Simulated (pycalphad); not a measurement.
An equivalent pycalphad script:

```python
from pycalphad import Database, equilibrium, calculate, variables as v
import numpy as np
db = Database('COST507.tdb')
comps = ['TI', 'SI', 'VA']
phases = ['BCC_A2', 'DIAMOND_A4', 'HCP_A3', 'LIQUID', 'SI2TI', 'SI3TI5', 'SI4TI5', 'SITI', 'SITI3']
eq = equilibrium(db, comps, phases, {v.X('SI'): 0.2842, v.T: np.arange(2600, 499, -50), v.P: 101325, v.N: 1}, output=['HM', 'SM'])
```

Source of the numbers: pycalphad with the COST 507 light-alloy database (1999); pressure 1 atm. The data set is of 1999 and partly superseded. Amounts are mole fractions of atoms. Kinetics are ignored, which matters at the lower temperatures.

Results at three of the temperatures:

```
T = 1850.00 K, P = 101325 Pa, N = 1 mol of atoms
G = -158048 J/mol, H = 2692 J/mol, S = 86.89 J/(mol K)  (SER reference)
chemical potentials (J/mol): Ti -117369, Si -260506
phase             fraction      x(Ti)      x(Si)
SI3TI5              0.5605     0.6353     0.3647
LIQUID              0.4395     0.8185     0.1815
```

```
T = 1700.00 K, P = 101325 Pa, N = 1 mol of atoms
G = -145350 J/mol, H = -5175 J/mol, S = 82.46 J/(mol K)  (SER reference)
chemical potentials (J/mol): Ti -101056, Si -256912
phase             fraction      x(Ti)      x(Si)
SI3TI5              0.6409     0.6404     0.3596
LIQUID              0.3591     0.8504     0.1496
```

```
T = 600.00 K, P = 101325 Pa, N = 1 mol of atoms
G = -75240 J/mol, H = -48432 J/mol, S = 44.68 J/(mol K)  (SER reference)
chemical potentials (J/mol): Ti -24627, Si -202716
phase             fraction      x(Ti)      x(Si)
SITI3               0.7261     0.7500     0.2500
SI3TI5              0.2739     0.6251     0.3749
```

Changes of the phase set, refined by bisection:

| T (°C) | phases above | phases below |
|---|---|---|
| 1981.2 | liquid | liquid + SI3TI5 |
| 1339.8 | liquid + SI3TI5 | bcc + SI3TI5 |
| 1170.1 | bcc + SI3TI5 | SI3TI5 + SITI3 |

Database names, with the compositions (at.%) that they take in these runs: SI3TI5: Ti 63 Si 36; SITI3: Ti 75 Si 25.
